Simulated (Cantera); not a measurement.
Standard-state values (1 bar) from the NASA 1993 polynomials, evaluated with Cantera. Values are per mole of reaction as written; species without (g) are pure solids or liquids, kept so even where they would boil at 1 bar.

4 O(g) + 2 Cu + C2H6(g) ⇌ 2 Cu(OH)2 + C2H2(g)

```
T (K)  ΔH° (kJ)  ΔS° (J/K)  ΔG° (kJ)  log10 K
-----  --------  ---------  --------  -------
300     -1585.3     -521.8   -1428.8   248.77
598           …          …         …        …
623     -1570.1     -487.4   -1266.4   106.18
648     -1568.9     -485.5   -1254.3   101.10
673     -1567.7     -483.7   -1242.2    96.41
698     -1566.5     -482.0   -1230.1    92.05
723     -1565.3     -480.3   -1218.0    88.00
748           …          …         …        …
773     -1562.9     -477.1   -1194.1    80.69
798     -1561.7     -475.6   -1182.2    77.38
823     -1560.5     -474.1   -1170.3    74.28
```

Task: What belongs in the gaps?

Result: 
- 598, ΔH° (kJ): -1571.2
- 598, ΔS° (J/K): -489.3
- 598, ΔG° (kJ): -1278.6
- 598, log10 K: 111.69
- 748, ΔH° (kJ): -1564.1
- 748, ΔS° (J/K): -478.7
- 748, ΔG° (kJ): -1206.1
- 748, log10 K: 84.22
